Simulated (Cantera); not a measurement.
Stirred combustor or abatement burner

A perfectly stirred reactor is fed with C2H4 : O2 : N2 = 1 : 6.67 : 25.1 (molar parts), equivalence ratio 0.45, at 8250 Torr; it is adiabatic with a 673 K inlet, and is followed from long to short residence time, starting on the burning branch (τ in s: 0.022, 0.0091, 0.0037, 0.0015, 0.00062, 0.00025, 0.0001, 4.2e-05, 1.7e-05, 7e-06).

Model: GRI-Mech 3.0 (53 species, 325 reactions), integrated in Cantera. GRI-Mech 3.0 was tuned for natural gas; its chemistry of ethylene as a main component is partial and can be far from experiment.

```tsv
τ (s)	T (K)	x C2H4	x O2	x C2H	x CH2	x C2H2	x NO	x H2
0.022	1795	6.56e-6	0.112	9.18e-10	3.33e-9	2.53e-6	1.32e-5	1.04e-5
0.0091	1792	1.21e-5	0.112	1.73e-9	7.79e-9	3.86e-6	1.14e-5	1.75e-5
0.0037	1788	2.19e-5	0.112	3.12e-9	1.86e-8	5.55e-6	1.05e-5	3.08e-5
0.0015	1780	3.91e-5	0.113	5.31e-9	4.47e-8	7.62e-6	9.56e-6	5.51e-5
0.00062	1766	6.90e-5	0.113	8.34e-9	1.05e-7	1.01e-5	7.77e-6	9.82e-5
0.00025	1740	0.000128	0.115	1.20e-8	2.53e-7	1.34e-5	5.19e-6	0.000180
0.00010	1683	0.000283	0.118	1.43e-8	5.97e-7	1.93e-5	2.40e-6	0.000353
4.2e-5	673	0.0305	0.204	<1e-12	<1e-12	<1e-12	<1e-12	<1e-12
1.7e-5	673	0.0305	0.204	<1e-12	<1e-12	<1e-12	<1e-12	<1e-12
7.0e-6	673	0.0305	0.204	<1e-12	<1e-12	<1e-12	<1e-12	<1e-12
```
x: mole fraction; the columns are a selection and need not sum to one.
